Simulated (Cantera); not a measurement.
Thermodynamics of silicon carbide growth, feed CH₃SiH₃ + CH₄ + H₂

Feed: 1 mol CH₃SiH₃, 0.78 mol CH₄, 290 mol H₂.

Equilibrium computed with Cantera from the NASA thermochemical tables; the gas is ideal and each condensed phase is pure. Candidate condensed phases: C, C₆H₆, C₇H₈, C₈H₁₈, Si, SiC; 87 gas species. The feed counts by its element totals alone. The numbers say what is thermodynamically allowed, not how fast it happens.

Problem. Map the stable condensed phases over T = 1000, 1100, 1200, 1300, 1400, 1500, 1600, 1700, 1800, 1900, 2000, 2100 K and P in Pa = 100, 220, 460, 1000, 2200, 4600, 10000, 22000, 46000, 100000.

Solution. 
```
T in K \ P in Pa
            100    220    460   1000   2200   4600  10000  22000  46000 100000
   2100       A      A      B      B      B      B      C      C      C      C
   2000       B      B      B      B      B      B      B      B      B      B
   1900       B      B      B      B      B      B      B      B      B      B
   1800       B      B      B      B      B      B      B      B      B      B
   1700       B      B      B      B      B      B      B      B      B      B
   1600       B      B      B      B      B      B      B      B      B      B
   1500       B      B      B      B      B      B      B      B      B      B
   1400       B      B      B      B      B      B      B      B      B      C
   1300       B      B      B      B      B      B      B      B      C      C
   1200       B      B      B      B      B      B      B      C      C      C
   1100       B      B      B      B      B      B      C      C      C      C
   1000       B      B      B      B      B      C      C      C      C      C
```
A: C; B: C + SiC; C: SiC.
